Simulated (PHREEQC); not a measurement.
Part of a PHREEQC output (ion-association model, wateq4f.dat) (species under 1e-09 mol/kgw left out):

```
Initial solution 1.

-----------------------------Solution composition------------------------------

	Elements           Molality       Moles

	Cl                3.500e-05   3.500e-05
	Na                1.700e-04   1.700e-04
	Si                2.500e-06   2.500e-06
	Tma               3.500e-05   3.500e-05

----------------------------Description of solution----------------------------

                                       pH  =  10.387      Charge balance
                                       pe  =   4.000
                        Activity of water  =   1.000
                 Ionic strength (mol/kgw)  =   2.050e-04
                       Mass of water (kg)  =   1.000e+00
                 Total alkalinity (eq/kg)  =   1.700e-04
                       Temperature (°C)  =  20.00
                  Electrical balance (eq)  =  -3.829e-13
 Percent error, 100*(Cat-|An|)/(Cat+|An|)  =  -0.00
                               Iterations  =   9
                                  Total H  = 1.110126e+02
                                  Total O  = 5.550639e+01

----------------------------Distribution of species----------------------------

                                               Log       Log       Log    mole V
   Species          Molality    Activity  Molality  Activity     Gamma  cm³/mol

   OH-             1.681e-04   1.654e-04    -3.774    -3.782    -0.007     (0)
   H2O             5.551e+01   1.000e+00     1.744    -0.000     0.000     18.05
Cl            3.500e-05
   Cl-             3.500e-05   3.443e-05    -4.456    -4.463    -0.007     (0)
Na            1.700e-04
   Na+             1.700e-04   1.672e-04    -3.770    -3.777    -0.007     (0)
Si            2.500e-06
   H3SiO4-         1.881e-06   1.851e-06    -5.726    -5.733    -0.007     (0)
   H4SiO4          6.166e-07   6.166e-07    -6.210    -6.210     0.000     (0)
   H2SiO4-2        2.340e-09   2.193e-09    -8.631    -8.659    -0.028     (0)
Tma           3.500e-05
   Tma+            3.500e-05   3.443e-05    -4.456    -4.463    -0.007     (0)

------------------------------Saturation indices-------------------------------

  Phase               SI** log IAP   log K(293 K,   1 atm)

  Chalcedony       -2.60     -6.21   -3.61  SiO2
  Cristobalite     -2.55     -6.21   -3.66  SiO2
  H2(g)           -28.77    -31.90   -3.13  H2
  H2O(g)           -1.64     -0.00    1.64  H2O
  Halite           -9.81     -8.24    1.57  NaCl
  O2(g)           -27.36    -30.22   -2.85  O2
  Quartz           -2.15     -6.21   -4.06  SiO2
  Silicagel        -3.14     -6.21   -3.07  SiO2
  SiO2(a)          -3.46     -6.21   -2.75  SiO2

**For a gas, SI = log10(fugacity). Fugacity = pressure * phi / 1 atm.
  For ideal gases, phi = 1.
```

What share of the Si does its main species hold, and what mean charge does dissolved Si carry?

H3SiO4- holds 75 % of the Si; over all its species the charge per Si is -0.75.

This is a speciation only: nothing precipitates in the calculation. (CH3)4N+ isn't in the database: it is added as a free cation with an ion size of 4 Å. Rows of some solids may be left out of the saturation table. The pe isn't typed and stays at its default of 4, so the indices of metals, sulfur and redox gases mean little.
